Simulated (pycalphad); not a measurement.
Source of the numbers: pycalphad with the COST 507 light-alloy database (1999); pressure 1 atm. The data set is of 1999 and partly superseded. Amounts are mole fractions of atoms.

Q: Give the equilibrium state of Al-12.77Si-3.399C (wt.%) at 970 K.

A: LIQUID, fraction 0.834, with 12.4 Si, <0.01 C wt.%; AL4SIC4, fraction 0.166, with 15.3 Si, 26.1 C wt.%.

Q: Give the equilibrium state of Al-12.77Si-3.399C (wt.%) at 650 K.

A: 
```
T = 650.00 K, P = 101325 Pa, N = 1 mol of atoms
G = -25332 J/mol, H = 3218 J/mol, S = 43.92 J/(mol K)  (SER reference)
chemical potentials (J/mol): Al -22386, Si -15618, C -73291
phase             fraction      x(Al)      x(Si)       x(C)
FCC_A1              0.7253     0.9981     0.0019   1.64e-14
AL8SIC7             0.1682     0.5000     0.0625     0.4375
DIAMOND_A4          0.1064   6.54e-09     1.0000   5.02e-14
```

Database names, with the compositions (at.%) that they take in these runs: AL8SIC7: Al 50 C 44 Si 6; AL4SIC4: Al 44 C 44 Si 11. FCC_A1 is fcc; DIAMOND_A4 is diamond (Si).
